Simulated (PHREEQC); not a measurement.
Part of a PHREEQC output (ion-association model, wateq4f.dat) (species under 1e-09 mol/kgw left out):

```
Initial solution 1.

-----------------------------Solution composition------------------------------

	Elements           Molality       Moles

	As(5)             1.800e-04   1.800e-04
	Cl                1.400e-03   1.400e-03
	F                 3.080e-02   3.080e-02
	N(-3)             1.060e-02   1.060e-02
	Si                4.800e-03   4.800e-03

----------------------------Description of solution----------------------------

                                       pH  =   2.907      Charge balance
                                       pe  =   4.000
                        Activity of water  =   1.000
                 Ionic strength (mol/kgw)  =   1.651e-02
                       Mass of water (kg)  =   1.000e+00
                 Total alkalinity (eq/kg)  =  -2.178e-02
                       Temperature (°C)  =  25.00
                  Electrical balance (eq)  =   3.111e-12
 Percent error, 100*(Cat-|An|)/(Cat+|An|)  =   0.00
                               Iterations  =  17
                                  Total H  = 1.110599e+02
                                  Total O  = 5.550801e+01

----------------------------Distribution of species----------------------------

                                               Log       Log       Log    mole V
   Species          Molality    Activity  Molality  Activity     Gamma  cm³/mol

   H+              1.381e-03   1.238e-03    -2.860    -2.907    -0.047      0.00
   H2O             5.551e+01   9.996e-01     1.744    -0.000     0.000     18.07
As(5)         1.800e-04
   H2AsO4-         1.479e-04   1.302e-04    -3.830    -3.885    -0.056     (0)
   H3AsO4          3.204e-05   3.216e-05    -4.494    -4.493     0.002     (0)
   HAsO4-2         1.213e-08   7.274e-09    -7.916    -8.138    -0.222     (0)
Cl            1.400e-03
   Cl-             1.400e-03   1.228e-03    -2.854    -2.911    -0.057     (0)
F             3.080e-02
   SiF6-2          4.531e-03   2.753e-03    -2.344    -2.560    -0.216     (0)
   HF              2.205e-03   2.213e-03    -2.657    -2.655     0.002     (0)
   F-              1.359e-03   1.192e-03    -2.867    -2.924    -0.057     (0)
   H2F2            1.271e-05   1.276e-05    -4.896    -4.894     0.002     (0)
   HF2-            1.154e-05   1.012e-05    -4.938    -4.995    -0.057     (0)
N(-3)         1.060e-02
   NH4+            1.060e-02   9.327e-03    -1.975    -2.030    -0.056     (0)
   NH3             4.293e-09   4.293e-09    -8.367    -8.367     0.000     (0)
Si            4.800e-03
   SiF6-2          4.531e-03   2.753e-03    -2.344    -2.560    -0.216     (0)
   H4SiO4          2.687e-04   2.697e-04    -3.571    -3.569     0.002     (0)

------------------------------Saturation indices-------------------------------

  Phase               SI** log IAP   log K(298 K,   1 atm)

  As2O5(cr)       -17.21     -8.98    8.23  As2O5
  Chalcedony       -0.02     -3.57   -3.55  SiO2
  Cristobalite      0.02     -3.57   -3.59  SiO2
  H2(g)           -13.81    -16.96   -3.15  H2
  H2O(g)           -1.51     -0.00    1.51  H2O
  NH3(g)          -10.14     -8.37    1.77  NH3
  O2(g)           -55.56    -58.45   -2.89  O2
  Quartz            0.41     -3.57   -3.98  SiO2
  Silicagel        -0.55     -3.57   -3.02  SiO2
  SiO2(a)          -0.86     -3.57   -2.71  SiO2

**For a gas, SI = log10(fugacity). Fugacity = pressure * phi / 1 atm.
  For ideal gases, phi = 1.
```

**Question.** What share of the F does its main species hold, and what mean charge does dissolved F carry?

**Answer.** SiF6-2 holds 88 % of the F; over all its species the charge per F is -0.34.

This is a speciation only: nothing precipitates in the calculation. The solution is supersaturated, for example in Quartz (slow to form), so a real one may precipitate; this is no full list. Complexes and solids missing from the database can't appear. SiF6-2 is the database's only silicon fluoride. Rows of some solids may be left out of the saturation table. The pe isn't typed and stays at its default of 4, so the indices of metals, sulfur and redox gases mean little.
